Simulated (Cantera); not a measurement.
Cantera run:

```python
import numpy as np
import cantera as ct

gas_names = """
    N HF NF3 NH3
""".split()
cond_names = """
    BN(s) B(b) B(L)
""".split()


# ... load() reads the species with a 1 bar reference pressure and builds the phases ...
species = {s.name: s for s in load("nasa_gas.yaml", gas_names) + load("nasa_condensed.yaml", cond_names)}
# Each term lists the table entries of one substance; the one whose range holds T is used.
reactions = {
    'BN = B + N(g)':
        [(-1, ['BN(s)']), (1, ['B(b)', 'B(L)']), (1, ['N'])],
    '2 BN + 3 HF(g) = NF3(g) + NH3(g) + 2 B':
        [(-2, ['BN(s)']), (-3, ['HF']), (1, ['NF3']), (1, ['NH3']), (2, ['B(b)', 'B(L)'])],
}


def pick(names, T):
    return next(species[n] for n in names if species[n].thermo.min_temp <= T <= species[n].thermo.max_temp)


results = []
for label, terms in reactions.items():
    print(label)
    print("     T/K   dH/kJ  dS/(J/K)   dG/kJ   log10 K")
    for T in [1373, 1473, 1573, 1673, 1773, 1873]:
        used = [(nu, pick(names, T)) for nu, names in terms]
        dH = sum(nu * s.thermo.h(T) for nu, s in used) / 1e6
        dS = sum(nu * s.thermo.s(T) for nu, s in used) / 1e3
        dG = dH - T * dS / 1e3
        logK = -dG * 1e6 / (ct.gas_constant * T * np.log(10))
        results.append((label, T, dH, dS, dG, logK, [s.name for _, s in used]))
        print(f"{T:8g} {dH:8.1f} {dS:8.1f} {dG:8.1f} {logK:8.2f}")
```

It prints:

```
BN = B + N(g)
     T/K   dH/kJ  dS/(J/K)   dG/kJ   log10 K
    1373    728.1    153.3    517.7   -19.69
    1473    728.1    153.3    502.3   -17.81
    1573    728.1    153.3    487.0   -16.17
    1673    728.1    153.3    471.7   -14.73
    1773    728.1    153.3    456.3   -13.44
    1873    728.2    153.3    441.0   -12.30
2 BN + 3 HF(g) = NF3(g) + NH3(g) + 2 B
     T/K   dH/kJ  dS/(J/K)   dG/kJ   log10 K
    1373   1145.4    -85.1   1262.3   -48.02
    1473   1146.5    -84.4   1270.8   -45.06
    1573   1147.6    -83.6   1279.2   -42.48
    1673   1148.9    -82.8   1287.5   -40.20
    1773   1150.2    -82.1   1295.7   -38.17
    1873   1151.6    -81.3   1303.9   -36.36
```

Cantera with NASA thermochemical tables; ideal gases at 1 bar, condensed phases pure. Condensed species are held in their standard states even where they would react or evaporate.
